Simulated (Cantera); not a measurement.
An adiabatic, constant-pressure homogeneous reactor starts with C2H4 : O2 : N2 = 1 : 3.33 : 12.5 (molar parts), equivalence ratio 0.90, at 1400 K and 3750 Torr. Integrator tolerance rtol = 1e-08.

Model: GRI-Mech 3.0 (53 species, 325 reactions), integrated in Cantera. GRI-Mech 3.0 was tuned for natural gas; its chemistry of ethylene as a main component is partial and can be far from experiment.

Problem. What does this change do: constant volume in place of constant pressure?

Solution. 
| quantity | before | after |
|---|---|---|
| time of steepest temperature rise | 19.1 µs | 17.9 µs |
| temperature at 6.00 s | 2855 K | 3071 K |
| equilibrium temperature | 2855 K | 3071 K |
| x(C2H4) at 6.00 s | <1e-12 (gas-phase equilibrium <1e-12) | <1e-12 (gas-phase equilibrium <1e-12) |
| x(O2) at 6.00 s | 0.0291 (gas-phase equilibrium 0.0291) | 0.0305 (gas-phase equilibrium 0.0305) |
| x(NO2) at 6.00 s | 7.54e-6 (gas-phase equilibrium 7.54e-6) | 1.33e-5 (gas-phase equilibrium 1.33e-5) |
| x(H2O) at 6.00 s | 0.0985 (gas-phase equilibrium 0.0985) | 0.0923 (gas-phase equilibrium 0.0923) |
| x(HCO) at 6.00 s | 6.39e-8 (gas-phase equilibrium 6.39e-8) | 2.14e-7 (gas-phase equilibrium 2.14e-7) |
| x(C2H2) at 6.00 s | <1e-12 (gas-phase equilibrium <1e-12) | <1e-12 (gas-phase equilibrium <1e-12) |
Above 3000 K some thermodynamic fits are extrapolated.

Problem. What does this change do: initial temperature 1400 to 1700 K?

Solution. 
| quantity | before | after |
|---|---|---|
| time of steepest temperature rise | 19.1 µs | 4.02 µs |
| temperature at 6.00 s | 2855 K | 2975 K |
| equilibrium temperature | 2855 K | 2975 K |
| x(C2H4) at 6.00 s | <1e-12 (gas-phase equilibrium <1e-12) | <1e-12 (gas-phase equilibrium <1e-12) |
| x(O2) at 6.00 s | 0.0291 (gas-phase equilibrium 0.0291) | 0.0319 (gas-phase equilibrium 0.0319) |
| x(NO2) at 6.00 s | 7.54e-6 (gas-phase equilibrium 7.54e-6) | 8.76e-6 (gas-phase equilibrium 8.76e-6) |
| x(H2O) at 6.00 s | 0.0985 (gas-phase equilibrium 0.0985) | 0.0910 (gas-phase equilibrium 0.0910) |
| x(HCO) at 6.00 s | 6.39e-8 (gas-phase equilibrium 6.39e-8) | 1.24e-7 (gas-phase equilibrium 1.24e-7) |
| x(C2H2) at 6.00 s | <1e-12 (gas-phase equilibrium <1e-12) | <1e-12 (gas-phase equilibrium <1e-12) |
